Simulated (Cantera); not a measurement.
Standard-state values (1 bar) from the NASA 1993 polynomials, evaluated with Cantera. Values are per mole of reaction as written; species without (g) are pure solids or liquids, kept so even where they would boil at 1 bar. TiC: taken at fixed stoichiometry.

TiCl2 + 4 CH3(g) ⇌ 2 Cl(g) + TiC + 3 CH4(g)

| T (K) | ΔH° (kJ) | ΔS° (J/K) | ΔG° (kJ) | log10 K |
|---|---|---|---|---|
| 300 | [?] | [?] | [?] | [?] |
| 423 | -241.9 | 37.8 | -257.9 | 31.84 |
| 448 | [?] | [?] | [?] | [?] |
| 473 | [?] | [?] | [?] | [?] |
| 498 | -244.0 | 33.0 | -260.5 | 27.32 |
| 523 | [?] | [?] | [?] | [?] |
| 548 | -245.3 | 30.7 | -262.1 | 24.98 |

Q: Fill in the missing entries.

A: 
- 300, ΔH° (kJ): -237.5
- 300, ΔS° (J/K): 50.1
- 300, ΔG° (kJ): -252.5
- 300, log10 K: 43.97
- 448, ΔH° (kJ): -242.6
- 448, ΔS° (J/K): 36.0
- 448, ΔG° (kJ): -258.8
- 448, log10 K: 30.17
- 473, ΔH° (kJ): -243.4
- 473, ΔS° (J/K): 34.4
- 473, ΔG° (kJ): -259.7
- 473, log10 K: 28.67
- 523, ΔH° (kJ): -244.7
- 523, ΔS° (J/K): 31.8
- 523, ΔG° (kJ): -261.3
- 523, log10 K: 26.10
